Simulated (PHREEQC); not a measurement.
Synthetic water in mg/L, 70 °C, pH 6.45, pe 12:

```
constituent               mg/L
-----------------------  -----
Na                         105
K                          188
Ca                         107
Mg                          57
Cl                        25.8
S(6) as SO4                633
Alkalinity as HCO3         364
Pb                        49.7
Br                       0.325
O(0) (dissolved oxygen)   8.32
B                        0.101
Ba                        2.75
Sr                       0.412
```

Cl is adjusted to close the charge balance.
Valence states are taken as typed.

Equilibrium calculation in PHREEQC: ion-association model, phreeqc.dat.

This is a speciation only: nothing precipitates in the calculation.

**Question.** Estimate the ionic strength.

**Answer.** ionic strength 0.0237 mol/kgw.

**Question.** In which forms is Pb present?

**Answer.** PbCO3 68 %, PbHCO3+ 18 %, Pb+2 7.7 %, PbSO4 5.6 % of the Pb.

The solution is supersaturated, for example in Cerussite, Barite, so a real one may precipitate; this is no full list. At this temperature some constants are extrapolated from 25 °C, and those without enthalpy data are left unchanged.
